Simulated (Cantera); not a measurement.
Source: NASA polynomial tables (part measured, part estimated), evaluated in Cantera. Values are per mole of reaction as written; species without (g) are pure solids or liquids, kept so even where they would boil at 1 bar.

Fe3O4 + 9 Cl(g) = 4 O(g) + 3 FeCl3

```
T (K)  ΔH° (kJ)  ΔS° (J/K)  ΔG° (kJ)  log10 K    condensed phases
-----  --------  ---------  --------  -------  ------------------
300           …          …         …        …  Fe3O4(s), FeCl3(s)
873       -19.2     -292.9     236.5   -14.15  Fe3O4(s), FeCl3(l)
898           …          …         …        …  Fe3O4(s), FeCl3(l)
923       -16.2     -289.6     251.1   -14.21  Fe3O4(s), FeCl3(l)
948           …          …         …        …  Fe3O4(s), FeCl3(l)
973       -12.7     -285.9     265.5   -14.25  Fe3O4(s), FeCl3(l)
998       -10.7     -283.8     272.6   -14.27  Fe3O4(s), FeCl3(l)
1023       -8.6     -281.8     279.7   -14.28  Fe3O4(s), FeCl3(l)
1048          …          …         …        …  Fe3O4(s), FeCl3(l)
1073       -4.3     -277.7     293.7   -14.30  Fe3O4(s), FeCl3(l)
1098       -2.2     -275.7     300.6   -14.30  Fe3O4(s), FeCl3(l)
```

Fill in the missing entries.


- 300, ΔH° (kJ): -173.2
- 300, ΔS° (J/K): -561.4
- 300, ΔG° (kJ): -4.8
- 300, log10 K: 0.84
- 898, ΔH° (kJ): -17.8
- 898, ΔS° (J/K): -291.3
- 898, ΔG° (kJ): 243.8
- 898, log10 K: -14.18
- 948, ΔH° (kJ): -14.5
- 948, ΔS° (J/K): -287.8
- 948, ΔG° (kJ): 258.3
- 948, log10 K: -14.23
- 1048, ΔH° (kJ): -6.4
- 1048, ΔS° (J/K): -279.7
- 1048, ΔG° (kJ): 286.7
- 1048, log10 K: -14.29
